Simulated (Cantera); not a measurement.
Charge: 1 mol C₃H₆, 21 mol H₂, 2.3 mol N₂, at 950 K and 2.10 bar.

Cantera equilibrium calculation (NASA polynomials, part measured and part estimated; ideal gas, pure solids and liquids). Candidate condensed phases: C, C₆H₆, C₇H₈, C₈H₁₈; 92 gas species. Rates play no part.

Base state: H₂ 0.772, CH₄ 0.129, N₂ 0.0986, NH₃ 0.000369 (mole fractions); condensed: gas only.

### Question
What changes in the equilibrium state with this change: C₃H₆ replaced by acetone?

### Answer
| species | before | after |
|---|---|---|
| H₂ | 0.772 | 0.749 |
| CH₄ | 0.129 | 0.114 |
| N₂ | 0.0986 | 0.0962 |
| H₂O | 0 | 0.0290 |
| CO | 0 | 0.0113 |
| CO₂ | 0 | 0.000787 |
| NH₃ | 0.000369 | 0.000348 |
The feed counts by its element totals alone. Further candidate phases: H₂O.

### Question
What changes in the equilibrium state with this change: temperature from 950 K to 1523.15 K?

### Answer
| species | before | after |
|---|---|---|
| H₂ | 0.772 | 0.908 |
| N₂ | 0.0986 | 0.0876 |
| CH₄ | 0.129 | 0.00398 |
| H | <1e-9 | 1.52e-5 |
| C₂H₂ (acetylene) | <1e-9 | 1.07e-5 |
| HCN | 3.78e-7 | 0.000350 |
| C(graphite), mol | 0 | 2.89 |
